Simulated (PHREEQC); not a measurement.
PHREEQC input (Pitzer model, pitzer.dat):

```
SOLUTION 1
  temp 20
  pressure 100
  units mol/kgw
  pH 7 charge
  B 0.081
  Na 0.000701
  Cl 0.00061
END
```

Output (species under 1e-10 mol/kgw left out):

```
Initial solution 1.

-----------------------------Solution composition------------------------------

	Elements           Molality       Moles

	B                 8.100e-02   8.100e-02
	Cl                6.100e-04   6.100e-04
	Na                7.010e-04   7.010e-04

----------------------------Description of solution----------------------------

                                       pH  =   6.034      Charge balance
                                       pe  =   4.000
    Specific Conductance (µS/cm,  20°C)  = 71
                        Density (g/cm³)  =   1.00463
                               Volume (L)  =   1.00041
                        Activity of water  =   0.999
                 Ionic strength (mol/kgw)  =   7.019e-04
                       Mass of water (kg)  =   1.000e+00
                 Total alkalinity (eq/kg)  =   9.100e-05
                       Temperature (°C)  =  20.00
                           Pressure (atm)  = 100.00
                  Electrical balance (eq)  =  -2.452e-14
 Percent error, 100*(Cat-|An|)/(Cat+|An|)  =  -0.00
                               Iterations  =   9
                         Gamma iterations  =   3
                      Osmotic coefficient  =   0.99980
                         Density of water  =   1.00272
                                  Total H  = 1.112554e+02
                                  Total O  = 5.574923e+01

----------------------------Distribution of species----------------------------

                                                    MacInnes  MacInnes
                                MacInnes       Log       Log       Log    mole V
   Species          Molality    Activity  Molality  Activity     Gamma  cm³/mol

   H+              9.392e-07   9.255e-07    -6.027    -6.034    -0.006      0.00
   OH-             8.446e-09   8.079e-09    -8.073    -8.093    -0.019     -3.83
   H2O             5.551e+01   9.985e-01     1.744    -0.001     0.000     17.97
B             8.100e-02
   B(OH)3          8.086e-02   8.085e-02    -1.092    -1.092    -0.000     38.57
   B(OH)4-         6.641e-05   6.349e-05    -4.178    -4.197    -0.020     (0)
   B3O3(OH)4-      2.551e-05   2.358e-05    -4.593    -4.627    -0.034     (0)
   B4O5(OH)4-2     6.489e-09   5.564e-09    -8.188    -8.255    -0.067     (0)
Cl            6.100e-04
   Cl-             6.100e-04   5.921e-04    -3.215    -3.228    -0.013     17.98
Na            7.010e-04
   Na+             7.010e-04   6.799e-04    -3.154    -3.168    -0.013     -1.45

------------------------------Saturation indices-------------------------------

  Phase               SI** log IAP   log K(293 K, 100 atm)

  Borax           -11.07      1.36   12.43  Na2(B4O5(OH)4):8H2O
  Boric_acid,s     -0.99     -1.09   -0.10  B(OH)3
  H2O(g)           -1.60     -0.00    1.60  H2O
  Halite           -7.98     -6.40    1.59  NaCl
  NaB5O8:5H2O      -8.21     -2.59    5.62  NaB5O8:5H2O
  NaBO2:4H2O       -7.63      1.77    9.41  NaBO2:4H2O

**For a gas, SI = log10(fugacity). Fugacity = pressure * phi / 1 atm.
  For ideal gases, phi = 1.
```

This is a speciation only: nothing precipitates in the calculation. Under pressure, the constants of complexes without a molar volume in the database are unreliable. Rows of some solids may be left out of the saturation table. The pe isn't typed and stays at its default of 4, so the indices of metals, sulfur and redox gases mean little. The printed conductance leaves out ions that have no diffusion coefficient in the database. Solids without a molar volume get a wrong pressure term in the table.
